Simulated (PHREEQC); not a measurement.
1.3 g of hydrous ferric oxide (600 m²/g; 0.2 weak and 0.005 strong sites per Fe, Dzombak-Morel constants, diffuse double layer) in 1 kg of water with 0.001 mol/kgw of an inert sodium salt and 0.003 mmol/kgw NaAsO2, at 25 °C; the pH is set by adding NaOH or the inert anion's acid. The system is closed to oxygen. CO2 from the air is kept out. Nothing may precipitate in this run.

Model: ion-association model, wateq4f.dat, run in PHREEQC.

```
pH     As sorbed (%)  surface charge σ (C/m²)  surface potential ψ (mV)
-----  -------------  -----------------------  ------------------------
4               99.8                    0.132                       206
4.67            99.8                        …                       182
5.33            99.8                    0.039                       153
6               99.8                    0.019                         …
6.67            99.8                        …                        82
7.33            99.8                    0.004                        45
8               99.8                        …                         6
8.67            99.8                        …                         …
9.33            99.6                   -0.007                       -70
10              98.6                   -0.016                      -107
10.67           94.0                   -0.036                      -141
11.33              …                   -0.088                         …
12              28.9                   -0.203                      -175
```

### Question
Some entries are withheld; supply them.

### Answer

- 4.67, surface charge σ (C/m²): 0.074
- 6, surface potential ψ (mV): 119
- 6.67, surface charge σ (C/m²): 0.009
- 8, surface charge σ (C/m²): 0.000
- 8.67, surface charge σ (C/m²): -0.003
- 8.67, surface potential ψ (mV): -32
- 11.33, As sorbed (%): 75.9
- 11.33, surface potential ψ (mV): -165
